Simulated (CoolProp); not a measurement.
The fluid at 293.15 K and 0.159 MPa is throttled through a valve to 0.0203 MPa with no heat exchange. The same conditions are run with several fluids, on thermodynamics alone (safety and materials aside).

Model: reference Helmholtz-energy equation of state of each fluid (ethylene: Smukala 2000; R410A: Lemmon 2003; R1234ze(E): Thol 2016; R1132(E): Akasaka 2024; R13: Platzer 1990), in CoolProp. The equations of Platzer and Polt are older, rougher fits. Blends and air are pseudo-pure fits.

```csv
fluid,temperature change (K),final density (kg/m³)
ethylene,(withheld),(withheld)
R410A,-3.0,(withheld)
R1234ze(E),-3.0,(withheld)
R1132(E),(withheld),(withheld)
R13,(withheld),(withheld)
```

Fill in the missing entries.


- ethylene, temperature change (K): -1.5
- ethylene, final density (kg/m³): 0.235
- R410A, final density (kg/m³): 0.613
- R1234ze(E), final density (kg/m³): 0.964
- R1132(E), temperature change (K): -2.3
- R1132(E), final density (kg/m³): 0.539
- R13, temperature change (K): -1.6
- R13, final density (kg/m³): 0.877
